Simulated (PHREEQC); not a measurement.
Part of a PHREEQC output (ion-association model, wateq4f.dat) (species under 1e-09 mol/kgw left out):

```
Initial solution 1.

-----------------------------Solution composition------------------------------

	Elements           Molality       Moles

	K                 6.000e-03   6.000e-03
	S(6)              6.000e-03   6.000e-03

----------------------------Description of solution----------------------------

                                       pH  =   2.375      Charge balance
                                       pe  =   4.000
                        Activity of water  =   1.000
                 Ionic strength (mol/kgw)  =   1.515e-02
                       Mass of water (kg)  =   1.000e+00
                 Total alkalinity (eq/kg)  =  -6.000e-03
                       Temperature (°C)  =  25.00
                  Electrical balance (eq)  =   1.388e-17
 Percent error, 100*(Cat-|An|)/(Cat+|An|)  =   0.00
                               Iterations  =   9
                                  Total H  = 1.110184e+02
                                  Total O  = 5.553022e+01

----------------------------Distribution of species----------------------------

                                               Log       Log       Log    mole V
   Species          Molality    Activity  Molality  Activity     Gamma  cm³/mol

   H+              4.691e-03   4.219e-03    -2.329    -2.375    -0.046      0.00
   H2O             5.551e+01   9.997e-01     1.744    -0.000     0.000     18.07
K             6.000e-03
   K+              5.884e-03   5.187e-03    -2.230    -2.285    -0.055     (0)
   KSO4-           1.159e-04   1.029e-04    -3.936    -3.987    -0.052     (0)
S(6)          6.000e-03
   SO4-2           4.575e-03   2.824e-03    -2.340    -2.549    -0.209     (0)
   HSO4-           1.309e-03   1.158e-03    -2.883    -2.936    -0.053     (0)
   KSO4-           1.159e-04   1.029e-04    -3.936    -3.987    -0.052     (0)

------------------------------Saturation indices-------------------------------

  Phase               SI** log IAP   log K(298 K,   1 atm)

  H2(g)           -12.75    -15.90   -3.15  H2
  H2O(g)           -1.51     -0.00    1.51  H2O
  O2(g)           -57.69    -60.58   -2.89  O2

**For a gas, SI = log10(fugacity). Fugacity = pressure * phi / 1 atm.
  For ideal gases, phi = 1.
```

Problem. What share of the K does its main species hold, and what mean charge does dissolved K carry?

Solution. K+ holds 98 % of the K; over all its species the charge per K is 0.96.

Precipitation was switched off in this run. Complexes and solids missing from the database can't appear. Rows of some solids may be left out of the saturation table. The pe isn't typed and stays at its default of 4, so the indices of metals, sulfur and redox gases mean little.
